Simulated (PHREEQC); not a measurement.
Model water analysis in mmol/kgw, 65 °C, pH 7.37, pe 1.3:

```csv
constituent,mmol/kgw
Na,83.7
K,8.46
Ca,0.535
Mg,8.15
Cl,61.7
S(6),22.6
Alkalinity (meq/kgw),0.98
Si,0.0257
Ba,0.02
```

Cl is adjusted to close the charge balance.
Valence states are taken as typed.

The numbers come from PHREEQC with the ion-association model, wateq4f.dat.

No solid was allowed to form.

Q: Estimate the ionic strength.

A: ionic strength 0.118 mol/kgw.

Q: In which forms is Si present?

A: H4SiO4 99 %, H3SiO4- 1.4 % of the Si.

The solution is supersaturated, for example in Barite, so a real one may precipitate; this is no full list. At this temperature some constants are extrapolated from 25 °C, and those without enthalpy data are left unchanged.
